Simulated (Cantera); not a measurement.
**Adiabatic ignition**

An adiabatic, constant-volume homogeneous reactor starts with C2H4 : O2 : N2 = 0.47 : 8.57 : 70.3 (molar parts), equivalence ratio 0.16, at 1175 K and 0.987 atm.

Detailed kinetics in Cantera: GRI-Mech 3.0 (53 species, 325 reactions). GRI-Mech 3.0 was tuned for natural gas; its chemistry of ethylene as a main component is partial and can be far from experiment.

```tsv
t (s)	T (K)	P (bar)	x C2H4	x O2	x H2O	x NO2	x CH2	x C2H2
8.00e-6	1175	1.00	0.00592	0.108	<1e-12	<1e-12	<1e-12	2.98e-10
1.75e-5	1175	1.00	0.00592	0.108	<1e-12	<1e-12	<1e-12	6.51e-10
3.83e-5	1175	1.00	0.00592	0.108	<1e-12	<1e-12	<1e-12	1.42e-9
8.37e-5	1175	1.00	0.00592	0.108	5.17e-12	<1e-12	<1e-12	3.11e-9
0.000183	1175	1.00	0.00592	0.108	9.69e-11	<1e-12	<1e-12	6.81e-9
0.000400	1175	1.00	0.00592	0.108	2.39e-8	<1e-12	<1e-12	1.61e-8
0.000875	1277	1.09	0.00160	0.100	0.00617	3.45e-11	4.81e-7	6.08e-5
0.00191	1439	1.23	<1e-12	0.0909	0.0116	1.31e-9	<1e-12	<1e-12
0.00418	1467	1.25	<1e-12	0.0903	0.0117	3.61e-9	<1e-12	<1e-12
0.00915	1471	1.25	<1e-12	0.0902	0.0118	4.34e-9	<1e-12	<1e-12
0.0200	1471	1.25	<1e-12	0.0902	0.0118	3.36e-9	<1e-12	<1e-12
0.0437	1472	1.25	<1e-12	0.0902	0.0118	2.61e-9	<1e-12	<1e-12
0.0956	1472	1.25	<1e-12	0.0902	0.0118	2.54e-9	<1e-12	<1e-12
0.209	1472	1.25	<1e-12	0.0902	0.0118	2.56e-9	<1e-12	<1e-12
0.457	1472	1.25	<1e-12	0.0902	0.0118	2.58e-9	<1e-12	<1e-12
1.00	1472	1.25	<1e-12	0.0902	0.0118	2.62e-9	<1e-12	<1e-12
```
x: mole fraction; the columns are a selection and need not sum to one.

```yaml
time_of_steepest_temperature_rise: 0.918 ms
temperature at 1.00 s: 1472 K
equilibrium_temperature: 1469 K
x(C2H4) at 1.00 s: <1e-12 (gas-phase equilibrium <1e-12)
x(O2) at 1.00 s: 0.0902 (gas-phase equilibrium 0.0899)
x(H2O) at 1.00 s: 0.0118 (gas-phase equilibrium 0.0118)
```
